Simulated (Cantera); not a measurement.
Mixture: 4.85 % C2H4, 19.9 % O2, 75.2 % N2, equivalence ratio 0.73, at 32000 Pa, adiabatic and at constant volume. Ignition delay is the time to a rise of 400 K.

Detailed kinetics in Cantera: GRI-Mech 3.0 (53 species, 325 reactions). GRI-Mech 3.0 was tuned for natural gas; its chemistry of ethylene as a main component is partial and can be far from experiment.

Task: Predict: delay at 1323 K; delay at 1423 K; delay at 1523 K; delay at 1623 K; delay at 1723 K; delay at 1823 K; delay at 1923 K; apparent activation energy between 1723 and 1923 K.

Result: 
| Quantity | Value |
|---|---|
| delay at 1323 K | 0.227 ms |
| delay at 1423 K | 0.137 ms |
| delay at 1523 K | 90.7 µs |
| delay at 1623 K | 64.1 µs |
| delay at 1723 K | 47.3 µs |
| delay at 1823 K | 36.0 µs |
| delay at 1923 K | 28.0 µs |
| apparent activation energy between 1723 and 1923 K | 72 kJ/mol |
